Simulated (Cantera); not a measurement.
What does this Cantera script print?

```python
import numpy as np
import cantera as ct

gas_names = """
    Electron C C+ C- CCL CCL2 CCL3 CCL4 C2 C2+ C2- C2CL2 C2CL4 C2CL6 C3 C4 C5 CL CL+ CL- CL2
""".split()
cond_names = """
    C(gr)
""".split()


def load(file, names, dense=False):
    # The tables refer to 1 bar. Condensed volumes are neglected.
    table = {s.name: s for s in ct.Species.list_from_file(file)}
    out = []
    for n in names:
        d = dict(table[n].input_data)
        d["thermo"] = dict(d["thermo"], **{"reference-pressure": 1e5})
        if dense:
            d["equation-of-state"] = {"model": "constant-volume", "density": "1e6 g/cm^3"}
        out.append(ct.Species.from_dict(d))
    return out


gas = ct.Solution(thermo="ideal-gas", species=load("nasa_gas.yaml", gas_names))
cond = {s.name: ct.Solution(thermo="fixed-stoichiometry", species=[s], name=s.name)
        for s in load("nasa_condensed.yaml", cond_names, dense=True)}
atoms = {
    'CCl4': {'C': 1, 'CL': 4},
}
top_T = {'C(gr)': 4500}  # K; cautious upper limits of use, not melting points


def equilibrate(T, P, feed):
    n = {}
    for name, mol in feed.items():
        for a, k in atoms[name].items():
            n[a] = n.get(a, 0.0) + k * mol
    gas.TPX = T, P, n
    mass = sum(n.values()) * gas.mean_molecular_weight
    gas.equilibrate("TP")
    valid = [c for c in cond.values() if c.min_temp <= T <= top_T.get(c.name, c.max_temp)]
    mix = ct.Mixture([(gas, mass / gas.mean_molecular_weight)] + [(c, 0.0) for c in valid])
    mix.T, mix.P = T, P
    mix.equilibrate("TP", solver="vcs", rtol=1e-11, max_steps=5000)
    return mix


results = []
feed = {'CCl4': 1}  # mol
P = 100000  # Pa
for T in [3000, 3500, 4000, 4500, 5000]:
    mix = equilibrate(T, P, feed)
    results.append((T, P, feed, dict(zip(mix.species_names, mix.species_moles))))

top = {s: max(r[3][s] / sum(r[3][g] for g in gas_names) for r in results) for s in gas_names}
cols = sorted((s for s in top if top[s] > 1e-05), key=lambda s: -top[s])[:5]
seen = [c for c in cond_names if any(r[3].get(c, 0) > 1e-12 for r in results)]
print("log10 of partial pressures in bar; condensed amounts in mol")
print(f"{'T/K':>10s}" + "".join(f"{s[:9]:>10s}" for s in cols + seen))
for T, P, feed, n in results:
    ng = sum(n[g] for g in gas_names)
    print(f"{T:10.4g}" + "".join(f"{np.log10(max(n[s] / ng * P / 1e5, 1e-99)):10.3f}" for s in cols)
          + "".join(f"{n.get(c, 0):10.4g}" for c in seen))
```

Result:

```
log10 of partial pressures in bar; condensed amounts in mol
       T/K        CL         C        C3        C2       CL2     C(gr)
      3000    -0.005    -4.295    -3.506    -4.499    -1.972    0.9914
      3500    -0.018    -2.527    -1.534    -2.485    -2.637     0.546
      4000    -0.045    -1.607    -1.278    -1.788    -3.169         0
      4500    -0.065    -1.064    -1.598    -1.592    -3.580         0
      5000    -0.086    -0.801    -2.367    -1.778    -3.919         0
```

Equilibrium computed with Cantera from the NASA thermochemical tables; the gas is ideal and each condensed phase is pure. The tables' values for CCl are old estimates; treat these amounts as uncertain.
